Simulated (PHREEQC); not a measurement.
**Spent oxide etchant**

Consider water at 35 °C with 20 mmol/kgw HF, 70 mmol/kgw H2SiF6 and 5.8 mmol/kgw H3BO3. Closed to the air; pH follows from the charge balance.

The numbers come from PHREEQC with the ion-association model, phreeqc.dat.

**Question.** Give the saturation index SI = log(IAP/K) of SiO2(a) (SiO2), Quartz (SiO2), Chalcedony (SiO2), before anything precipitates. Which could form?

**Answer.** SiO2(a) -0.01; Quartz +1.20; Chalcedony +0.80. Supersaturated: Quartz, Chalcedony. (pH 0.95.)

SiF6-2 is the database's only silicon fluoride. Real BF4- forms and hydrolyses slowly; the run takes it at equilibrium.

A positive SI says that a solid can form, not how fast.
